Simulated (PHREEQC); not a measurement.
0.016 mol of Quartz (SiO2) reacts with 1 kg of water at 25 °C by the database's rate law, with 85 m² per mol, salt factor 1. Oxygen is held at 0.21 atm. No CO2 enters from the air. Nothing may precipitate in this run.

Computed with PHREEQC (ion-association model, phreeqc.dat).

```json
[
 {"time (s)": "1000", "dissolved Si (mol/kgw)": "2.76e-11", "SI of Quartz": "-6.58"},
 {"time (s)": "1580", "dissolved Si (mol/kgw)": "4.37e-11", "SI of Quartz": "-6.38"},
 {"time (s)": "2510", "dissolved Si (mol/kgw)": "6.94e-11", "SI of Quartz": "-6.18"},
 {"time (s)": "3980", "dissolved Si (mol/kgw)": "1.10e-10", "SI of Quartz": "-5.98"},
 {"time (s)": "6310", "dissolved Si (mol/kgw)": "1.74e-10", "SI of Quartz": "-5.78"},
 {"time (s)": "10000", "dissolved Si (mol/kgw)": "2.76e-10", "SI of Quartz": "-5.58"},
 {"time (s)": "15800", "dissolved Si (mol/kgw)": "4.37e-10", "SI of Quartz": "-5.38"},
 {"time (s)": "25100", "dissolved Si (mol/kgw)": "6.94e-10", "SI of Quartz": "-5.18"},
 {"time (s)": "39800", "dissolved Si (mol/kgw)": "1.10e-9", "SI of Quartz": "-4.98"},
 {"time (s)": "63100", "dissolved Si (mol/kgw)": "1.74e-9", "SI of Quartz": "-4.78"},
 {"time (s)": "100000", "dissolved Si (mol/kgw)": "2.76e-9", "SI of Quartz": "-4.58"},
 {"time (s)": "158000", "dissolved Si (mol/kgw)": "4.37e-9", "SI of Quartz": "-4.38"},
 {"time (s)": "251000", "dissolved Si (mol/kgw)": "6.94e-9", "SI of Quartz": "-4.18"},
 {"time (s)": "398000", "dissolved Si (mol/kgw)": "1.10e-8", "SI of Quartz": "-3.98"},
 {"time (s)": "631000", "dissolved Si (mol/kgw)": "1.74e-8", "SI of Quartz": "-3.78"},
 {"time (s)": "1000000", "dissolved Si (mol/kgw)": "2.76e-8", "SI of Quartz": "-3.58"}
]
```
